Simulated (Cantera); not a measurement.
Cantera run:

```python
import numpy as np
import cantera as ct

gas_names = [...]  # 93 gases of nasa_gas.yaml made of C, H, N, Ti
cond_names = """
    C(gr) C6H6(L) C7H8(L) C8H18(L),n-octa Ti(a) Ti(b) Ti(L) TiC(s) TiC(L) TiN(s) TiN(L)
""".split()


# ... load() reads the species with a 1 bar reference pressure and builds the phases ...
atoms = {
    'Ti': {'Ti': 1},
    'C3H8': {'C': 3, 'H': 8},
    'N2': {'N': 2},
}
top_T = {'C(gr)': 4500}  # K; cautious upper limits of use, not melting points


# ... equilibrate(T, P, feed) seeds the gas with the atoms and calls Mixture.equilibrate('TP', solver="vcs", rtol=1e-11, max_steps=5000) ...
results = []
feed = {'Ti': 1, 'C3H8': 2.6, 'N2': 32}  # mol
P = 13332.2  # Pa
for T in [1025, 1125, 1225, 1325, 1425, 1525, 1625, 1725, 1825]:
    mix = equilibrate(T, P, feed)
    results.append((T, P, feed, dict(zip(mix.species_names, mix.species_moles))))

top = {s: max(r[3][s] / sum(r[3][g] for g in gas_names) for r in results) for s in gas_names}
cols = sorted((s for s in top if top[s] > 0.001), key=lambda s: -top[s])[:5]
seen = [c for c in cond_names if any(r[3].get(c, 0) > 1e-12 for r in results)]
print("log10 of partial pressures in bar; condensed amounts in mol")
print(f"{'T/K':>10s}" + "".join(f"{s[:9]:>10s}" for s in cols + seen))
for T, P, feed, n in results:
    ng = sum(n[g] for g in gas_names)
    print(f"{T:10.4g}" + "".join(f"{np.log10(max(n[s] / ng * P / 1e5, 1e-99)):10.3f}" for s in cols)
          + "".join(f"{n.get(c, 0):10.4g}" for c in seen))
```

Result:

```
log10 of partial pressures in bar; condensed amounts in mol
       T/K        N2        H2       HCN     C(gr)    TiC(s)    TiN(s)
      1025    -0.999    -1.482    -6.356     7.775         0         1
      1125    -0.999    -1.481    -5.753      7.79         0         1
      1225    -0.999    -1.481    -5.250     7.794         0         1
      1325    -0.999    -1.481    -4.823     7.793         0         1
      1425    -0.999    -1.481    -4.458     7.788         0         1
      1525    -0.999    -1.481    -4.141     7.776         0         1
      1625    -0.999    -1.481    -3.863     7.755         0         1
      1725    -0.998    -1.487    -3.620     6.719         1         0
      1825    -0.998    -1.489    -3.403     6.665         1         0
```

Equilibrium computed with Cantera from the NASA thermochemical tables; the gas is ideal and each condensed phase is pure. TiN, TiC: taken at fixed stoichiometry. Condensed phases not in the tables: solid solutions among these carbides, nitrides and lower oxides.
